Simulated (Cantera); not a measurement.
**Cu + NH₃ + CO (metals in furnace atmospheres)**

Charge: 1 mol Cu, 3.4 mol NH₃, 0.96 mol CO, at 1330 Pa.

Equilibrium computed with Cantera from the NASA thermochemical tables; the gas is ideal and each condensed phase is pure. Candidate condensed phases: C, C₆H₆, C₇H₈, C₈H₁₈, Cu, CuO, Cu(OH)₂, Cu₂O, H₂O; 139 gas species. The numbers say what is thermodynamically allowed, not how fast it happens.

```
T (K)   x H₂   x N₂    x CO      x Cu     x H₂O     x CH₄     x CO₂       x H  n C(graphite)  n Cu(s)  n Cu(l)
-----  -----  -----  ------  --------  --------  --------  --------  --------  -------------  -------  -------
700    0.595  0.249  0.0211    <1e-12    0.0716    0.0401    0.0239    <1e-12          0.379     1.00        0
800    0.648  0.227  0.0892    <1e-12    0.0180   0.00752    0.0105  2.02e-11          0.157     1.00        0
900    0.655  0.220   0.120  1.35e-11   0.00254   0.00178   0.00107  8.19e-10         0.0140     1.00        0
1000   0.656  0.219   0.123   1.17e-9  0.000430  0.000544  0.000116   1.59e-8              0     1.00        0
1100   0.657  0.219   0.124   4.47e-8  0.000133  0.000151   2.46e-5   1.81e-7              0     1.00        0
1200   0.657  0.219   0.124   9.21e-7   5.43e-5   4.70e-5   7.45e-6   1.39e-6              0    1.000        0
1300   0.657  0.219   0.124   1.18e-5   3.34e-5   1.34e-5   3.56e-6   7.77e-6              0    1.000        0
1400   0.657  0.219   0.124  0.000101   2.83e-5   3.54e-6   2.45e-6   3.41e-5              0        0    0.999
1500   0.657  0.219   0.124  0.000617   2.71e-5   1.01e-6   1.97e-6  0.000124              0        0    0.995
1600   0.655  0.218   0.123   0.00298   2.67e-5   3.30e-7   1.67e-6  0.000381              0        0    0.977
1700   0.649  0.216   0.122    0.0119   2.62e-5   1.19e-7   1.44e-6   0.00103              0        0    0.906
1800   0.628  0.210   0.119    0.0406   2.50e-5   4.58e-8   1.24e-6   0.00246              0        0    0.670
1900   0.578  0.194   0.109     0.113   2.22e-5   1.70e-8   9.96e-7   0.00523              0        0        0
2000   0.574  0.193   0.109     0.113   2.21e-5   8.26e-9   9.14e-7    0.0107              0        0        0
```
x: gas mole fraction; n: condensed amount in mol.

From 700 K to 900 K the condensed part is C(graphite) + Cu(s). From 1000 K to 1300 K the condensed part is Cu(s). From 1400 K to 1800 K the condensed part is Cu(l). From 1900 K to 2000 K nothing is condensed.
